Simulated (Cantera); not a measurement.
Input: 1 mol CCl₄, 0.018 mol CH₄, 0.028 mol F₂, held at 1650 K and 7.50 Torr.

Equilibrium computed with Cantera from the NASA thermochemical tables; the gas is ideal and each condensed phase is pure. Candidate condensed phases: C, C₆H₆, C₇H₈, C₈H₁₈; 118 gas species. Equilibrium is a limit: real reactors are often held back by kinetics, nucleation or transport.

Base state: Cl 0.729, Cl₂ 0.248, HF 0.0134, HCl 0.00875, CF₄ 0.000783, F 0.000105, CClF₃ 0.000100, CF₂ 9.12e-5 (mole fractions); condensed: C(graphite).

Task: What changes in the equilibrium state with this change: CCl₄ replaced by CHF₃?

Result: 
```tsv
species	before	after
HF	0.0134	0.683
CF₄	0.000783	0.315
CF₂	9.12e-5	0.00183
Cl	0.729	0
Cl₂	0.248	0
HCl	0.00875	0
CClF₃	0.000100	0
C(graphite), mol	1.01	0.521
```
Gases not in the tables: C₂F₆ and larger saturated fluorocarbons.

Task: What changes in the equilibrium state with this change: temperature from 1650 K to 850 K?

Result: 
```
species             before     after
----------------  --------  --------
Cl₂                  0.248     0.957
HCl                0.00875    0.0340
CF₄               0.000783   0.00533
Cl                   0.729  0.000273
HF                  0.0134   0.00114
F                 0.000105     <1e-9
CF₂                9.12e-5     <1e-9
ClF                7.20e-5     <1e-9
C₂Cl₂              1.08e-5     <1e-9
CCl₄               6.73e-8  0.000424
C(graphite), mol      1.01      1.00
```
Condensed phases not in the tables: fluorocarbon polymer. Gases not in the tables: C₂F₆ and larger saturated fluorocarbons, chlorinated aromatics.

Task: What changes in the equilibrium state with this change: F₂ from 0.028 to 0.35 mol?

Result: 
```json
[
 {"species": "Cl", "before": "0.729", "after": "0.702"},
 {"species": "Cl₂", "before": "0.248", "after": "0.229"},
 {"species": "CF₄", "before": "0.000783", "after": "0.0447"},
 {"species": "HF", "before": "0.0134", "after": "0.0171"},
 {"species": "CF₃", "before": "2.42e-6", "after": "5.03e-5"},
 {"species": "CClF₃", "before": "0.000100", "after": "0.00201"},
 {"species": "CF₂", "before": "9.12e-5", "after": "0.000690"},
 {"species": "CCl₂F₂", "before": "9.88e-6", "after": "6.91e-5"},
 {"species": "C(graphite), mol", "before": "1.01", "after": "0.855"}
]
```
Gases not in the tables: C₂F₆ and larger saturated fluorocarbons.
